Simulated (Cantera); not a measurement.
Feed: 1 mol SiC, a varied amount of N2O, 43 mol H2, 0.024 mol CO2, equilibrated at 4.50 Torr.

Cantera equilibrium calculation (NASA polynomials, part measured and part estimated; ideal gas, pure solids and liquids). Candidate condensed phases: C, C6H6, C7H8, C8H18, H2O, Si, SiC, SiO2, Si2N2O, Si3N4; 151 gas species. Mutual solubility and eutectic melting of coexisting phases are not modelled. Rates play no part.

Stable condensed phases, one row left out:

```
T in K \ n(N2O) in mol
         0.015  0.02 0.027 0.037 0.049 0.067  0.09  0.12  0.17  0.22   0.3  0.41  0.55
   2223      A     A     A     A     A     A     B     B     B     B     B     B     B
   2123      B     B     B     B     B     B     B     B     B     B     B     B     B
   2023      B     B     B     B     B     B     B     B     B     B     B     B     B
   1923      B     B     B     B     B     B     B     B     B     B     B     B     B
   1823      B     B     B     B     B     B     B     B     B     B     B     B     B
   1723      B     B     B     B     B     B     B     B     B     B     B     B     B
   1523      B     B     B     B     B     B     B     B     B     B     C     C     C
   1423      B     B     C     C     C     C     C     C     C     C     C     C     C
   1323      C     C     C     C     C     C     C     C     C     C     C     C     D
   1223      C     C     C     D     D     D     D     D     D     D     D     D     E
```

A: C + SiC; B: SiC; C: SiC + Si2N2O; D: C + SiC + Si2N2O; E: C + Si2N2O.

Problem. Give the row for 1623 K.

Solution. 0.015: SiC; 0.02: SiC; 0.027: SiC; 0.037: SiC; 0.049: SiC; 0.067: SiC; 0.09: SiC; 0.12: SiC; 0.17: SiC; 0.22: SiC; 0.3: SiC; 0.41: SiC; 0.55: SiC.
